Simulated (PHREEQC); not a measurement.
PHREEQC input (Pitzer model, pitzer.dat):

```
SOLUTION 1
  temp 32
  units mol/kgw
  pH 7 charge
  S(6) 0.74
  Na 1.48
  B 0.0098
  Cl 0.25
  Li 0.25
END
```

Output (species under 1e-10 mol/kgw left out):

```
Initial solution 1.

-----------------------------Solution composition------------------------------

	Elements           Molality       Moles

	B                 9.800e-03   9.800e-03
	Cl                2.500e-01   2.500e-01
	Li                2.500e-01   2.500e-01
	Na                1.480e+00   1.480e+00
	S(6)              7.400e-01   7.400e-01

----------------------------Description of solution----------------------------

                                       pH  =   5.918      Charge balance
                                       pe  =   4.000
    Specific Conductance (µS/cm,  32°C)  = 92060
                        Density (g/cm³)  =   1.08626
                               Volume (L)  =   1.02767
                        Activity of water  =   0.965
                 Ionic strength (mol/kgw)  =   2.470e+00
                       Mass of water (kg)  =   1.000e+00
                 Total alkalinity (eq/kg)  =  -6.364e-16
                       Temperature (°C)  =  32.00
                  Electrical balance (eq)  =  -1.029e-10
 Percent error, 100*(Cat-|An|)/(Cat+|An|)  =  -0.00
                               Iterations  =  12
                         Gamma iterations  =   4
                      Osmotic coefficient  =   0.73364
                         Density of water  =   0.99502
                                  Total H  = 1.110419e+02
                                  Total O  = 5.849563e+01

----------------------------Distribution of species----------------------------

                                                    MacInnes  MacInnes
                                MacInnes       Log       Log       Log    mole V
   Species          Molality    Activity  Molality  Activity     Gamma  cm³/mol

   H+              2.500e-06   1.208e-06    -5.602    -5.918    -0.316      0.00
   OH-             2.763e-08   1.354e-08    -7.559    -7.869    -0.310      0.34
   H2O             5.551e+01   9.646e-01     1.744    -0.016     0.000     18.11
B             9.800e-03
   B(OH)3          9.787e-03   8.302e-03    -2.009    -2.081    -0.071     39.72
   B(OH)4-         1.252e-05   3.824e-06    -4.903    -5.417    -0.515     (0)
   B3O3(OH)4-      6.750e-08   1.510e-08    -7.171    -7.821    -0.650     (0)
Cl            2.500e-01
   Cl-             2.500e-01   1.438e-01    -0.602    -0.842    -0.240     19.60
Li            2.500e-01
   Li+             2.500e-01   1.658e-01    -0.602    -0.780    -0.178     -0.28
Na            1.480e+00
   Na+             1.480e+00   7.652e-01     0.170    -0.116    -0.286      0.52
S(6)          7.400e-01
   SO4-2           7.400e-01   3.360e-02    -0.131    -1.474    -1.343     22.53
   HSO4-           1.011e-05   4.707e-06    -4.995    -5.327    -0.332     41.97

------------------------------Saturation indices-------------------------------

  Phase               SI** log IAP   log K(305 K,   1 atm)

  Borax            -9.26      3.20   12.46  Na2(B4O5(OH)4):8H2O
  Boric_acid,s     -2.05     -2.08   -0.03  B(OH)3
  H2O(g)           -1.34     -0.02    1.33  H2O
  Halite           -2.55     -0.96    1.60  NaCl
  Mirabilite       -0.91     -1.86   -0.95  Na2SO4:10H2O
  NaB5O8:5H2O     -10.47     -4.57    5.89  NaB5O8:5H2O
  NaBO2:4H2O       -5.89      3.67    9.57  NaBO2:4H2O
  Thenardite       -1.37     -1.71   -0.33  Na2SO4

**For a gas, SI = log10(fugacity). Fugacity = pressure * phi / 1 atm.
  For ideal gases, phi = 1.
```

This is a speciation only: nothing precipitates in the calculation. In brines, pH and single-ion activities rest on the MacInnes convention. Rows of some solids may be left out of the saturation table. The pe isn't typed and stays at its default of 4, so the indices of metals, sulfur and redox gases mean little. Solids whose constants lack an enthalpy keep their 25 °C log K in the table.
